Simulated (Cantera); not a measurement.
Input: 1 mol CCl4, 0.31 mol H2, held at 23.0 mbar.

These are equilibrium values from Cantera (NASA tables, ideal gas, pure condensed phases), not measurements of a reactor. Candidate condensed phases: C, C6H6, C7H8, C8H18; 91 gas species. Rates play no part. All values below are at 1800 K.

Base state: Cl 0.711, HCl 0.173, Cl2 0.116, C2Cl2 1.85e-5 (mole fractions); condensed: C(graphite).

Q: What changes in the equilibrium state with this change: pressure from 23.0 mbar to 1.00 bar?

A: 
```
species            before    after
----------------  -------  -------
Cl2                 0.116    0.532
HCl                 0.173    0.237
Cl                  0.711    0.230
CCl4              2.05e-8  1.86e-5
CCl3              2.50e-7  1.61e-5
C2Cl2             1.85e-5  8.44e-5
C(graphite), mol    1.000    0.999
```
